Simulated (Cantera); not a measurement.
Standard-state values (1 bar) from the NASA 1993 polynomials, evaluated with Cantera. Values are per mole of reaction as written; species without (g) are pure solids or liquids, kept so even where they would boil at 1 bar.

2 HBO₂(g) ⇌ O₃(g) + H₂O(g) + 2 B

| T (K) | ΔH° (kJ) | ΔS° (J/K) | ΔG° (kJ) | log10 K |
|---|---|---|---|---|
| 473 | 1023.6 | -33.8 | 1039.6 | -114.80 |
| 673 | 1026.8 | -28.1 | 1045.8 | -81.16 |
| 873 | 1029.9 | -24.1 | 1051.0 | -62.88 |
| 1073 | [?] | [?] | [?] | [?] |
| 1273 | 1035.4 | -18.9 | 1059.5 | -43.47 |
| 1473 | 1038.1 | -16.9 | 1063.1 | -37.70 |
| 1673 | [?] | [?] | [?] | [?] |
| 1873 | 1045.3 | -12.6 | 1069.0 | -29.81 |
| 2073 | [?] | [?] | [?] | [?] |

**Question.** Some entries are withheld; supply them.

**Answer.** 
- 1073, ΔH° (kJ): 1032.7
- 1073, ΔS° (J/K): -21.2
- 1073, ΔG° (kJ): 1055.5
- 1073, log10 K: -51.38
- 1673, ΔH° (kJ): 1041.3
- 1673, ΔS° (J/K): -14.9
- 1673, ΔG° (kJ): 1066.2
- 1673, log10 K: -33.29
- 2073, ΔH° (kJ): 1050.3
- 2073, ΔS° (J/K): -10.1
- 2073, ΔG° (kJ): 1071.3
- 2073, log10 K: -26.99
